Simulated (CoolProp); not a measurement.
The fluid at 298.15 K and 3.86 MPa is throttled through a valve to 2.61 MPa with no heat exchange. The same conditions are run with several fluids, on thermodynamics alone (safety and materials aside).

The numbers come from the reference Helmholtz-energy equation of state of each fluid (sulfur hexafluoride: Guder 2009; R365MFC: Lemmon 2016; cis-2-butene: Lemmon 2005; diethyl ether: Thol 2014; tetrahydrofuran: Fiedler 2023) in CoolProp.

```tsv
fluid	temperature change (K)	final density (kg/m³)
sulfur hexafluoride	-1.0	1360
R365MFC	+0.4	1260
cis-2-butene	+0.4	619
diethyl ether	+0.4	711
tetrahydrofuran	+0.5	884
```
